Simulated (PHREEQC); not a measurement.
## Alkaline etch or developer (model solution)

Dissolve 0.015 mol/kgw NaOH and 0.00025 mol/kgw K2SiO3 at 25 °C. Closed to the air; pH follows from the charge balance.

Model: ion-association model, wateq4f.dat, run in PHREEQC.

Question: Give the saturation index SI = log(IAP/K) of Quartz (SiO2), Chalcedony (SiO2), SiO2(a) (SiO2), before anything precipitates. Which could form?

Answer: Quartz -2.03; Chalcedony -2.45; SiO2(a) -3.29. All of them are undersaturated. (pH 12.13.)
